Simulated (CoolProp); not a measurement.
A single-stage vapour-compression cycle with R1234yf: evaporating at 243.15 K (dew point), condensing at 270.15 K (bubble point), superheat 2 K, subcooling 5 K, compressor efficiency 0.7, no pressure losses. Each further row changes one setting.

The numbers come from the reference Helmholtz-energy equation of state, Lemmon 2022 in CoolProp.

```json
[
 {"case": "as stated", "cooling COP": "5.83", "pressure ratio": "2.88", "discharge temperature (K)": "281.2", "refrigerating effect (kJ/kg)": "155", "volumetric capacity (kJ/m³)": "899"},
 {"case": "evaporating temperature 248.15 K", "cooling COP": "7.45", "pressure ratio": "2.32", "discharge temperature (K)": "279.1", "refrigerating effect (kJ/kg)": "159", "volumetric capacity (kJ/m³)": "1130"},
 {"case": "condensing temperature 265.15 K", "cooling COP": "7.32", "pressure ratio": "2.41", "discharge temperature (K)": "275.0", "refrigerating effect (kJ/kg)": "162", "volumetric capacity (kJ/m³)": "935"},
 {"case": "subcooling 10 K", "cooling COP": "6.06", "pressure ratio": "2.88", "discharge temperature (K)": "281.2", "refrigerating effect (kJ/kg)": "162", "volumetric capacity (kJ/m³)": "935"},
 {"case": "superheat 12 K", "cooling COP": "5.85", "pressure ratio": "2.88", "discharge temperature (K)": "291.5", "refrigerating effect (kJ/kg)": "164", "volumetric capacity (kJ/m³)": "904"},
 {"case": "compressor efficiency 0.6", "cooling COP": "4.99", "pressure ratio": "2.88", "discharge temperature (K)": "286.0", "refrigerating effect (kJ/kg)": "155", "volumetric capacity (kJ/m³)": "899"}
]
```
